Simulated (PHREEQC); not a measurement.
Part of a PHREEQC output (ion-association model, phreeqc.dat) (species under 1e-09 mol/kgw left out):

```
Initial solution 1.

-----------------------------Solution composition------------------------------

	Elements           Molality       Moles

	Cl                2.700e-02   2.700e-02
	F                 2.380e-01   2.380e-01
	Na                1.800e-02   1.800e-02

----------------------------Description of solution----------------------------

                                       pH  =   1.697      Charge balance
                                       pe  =   4.000
    Specific Conductance (µS/cm,  33°C)  = 12052
                        Density (g/cm³)  =   0.99743
                               Volume (L)  =   1.00873
                        Activity of water  =   0.995
                 Ionic strength (mol/kgw)  =   4.134e-02
                       Mass of water (kg)  =   1.000e+00
                 Total alkalinity (eq/kg)  =  -2.470e-01
                       Temperature (°C)  =  33.00
                  Electrical balance (eq)  =  -2.583e-12
 Percent error, 100*(Cat-|An|)/(Cat+|An|)  =  -0.00
                               Iterations  =   9
                                  Total H  = 1.112594e+02
                                  Total O  = 5.550622e+01

----------------------------Distribution of species----------------------------

                                               Log       Log       Log    mole V
   Species          Molality    Activity  Molality  Activity     Gamma  cm³/mol

   H+              2.339e-02   2.011e-02    -1.631    -1.697    -0.066      0.00
   H2O             5.551e+01   9.949e-01     1.744    -0.002     0.000     18.11
Cl            2.700e-02
   Cl-             2.700e-02   2.226e-02    -1.569    -1.653    -0.084     18.41
F             2.380e-01
   HF              2.169e-01   2.190e-01    -0.664    -0.660     0.004     12.83
   F-              7.631e-03   6.272e-03    -2.117    -2.203    -0.085     -1.11
   HF2-            6.705e-03   5.564e-03    -2.174    -2.255    -0.081     22.52
   NaF             5.346e-05   5.398e-05    -4.272    -4.268     0.004      7.53
Na            1.800e-02
   Na+             1.795e-02   1.496e-02    -1.746    -1.825    -0.079     -0.87
   NaF             5.346e-05   5.398e-05    -4.272    -4.268     0.004      7.53

------------------------------Saturation indices-------------------------------

  Phase               SI** log IAP   log K(306 K,   1 atm)

  H2(g)           -11.46    -14.58   -3.12  H2
  H2O(g)           -1.31     -0.00    1.30  H2O
  Halite           -5.05     -3.48    1.58  NaCl
  O2(g)           -57.77    -60.72   -2.95  O2

**For a gas, SI = log10(fugacity). Fugacity = pressure * phi / 1 atm.
  For ideal gases, phi = 1.
```

What share of the F does its main species hold, and what mean charge does dissolved F carry?

HF holds 91 % of the F; over all its species the charge per F is -0.06.

No solid was allowed to form. Rows of some solids may be left out of the saturation table. The pe isn't typed and stays at its default of 4, so the indices of metals, sulfur and redox gases mean little. The printed conductance leaves out ions that have no diffusion coefficient in the database. Solids whose constants lack an enthalpy keep their 25 °C log K in the table.
